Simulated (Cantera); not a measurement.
Charge: 1 mol acetone, 0.4 mol H2O, equilibrated at 650 K and 1.33 mbar.

Equilibrium computed with Cantera from the NASA thermochemical tables; the gas is ideal and each condensed phase is pure. Candidate condensed phases: C, C6H6, C7H8, C8H18, H2O; 110 gas species. The feed counts by its element totals alone. Equilibrium is a limit: real reactors are often held back by kinetics, nucleation or transport.

Base state: H2 0.726, H2O 0.109, CO2 0.103, CO 0.0441, CH4 0.0183 (mole fractions); condensed: C(graphite).

Q: What changes in the equilibrium state with this change: acetone replaced by C3H6?

A: 
| species | before | after |
|---|---|---|
| H2 | 0.726 | 0.877 |
| H2O | 0.109 | 0.0575 |
| CH4 | 0.0183 | 0.0267 |
| CO2 | 0.103 | 0.0197 |
| CO | 0.0441 | 0.0193 |
| C(graphite), mol | 2.36 | 2.77 |
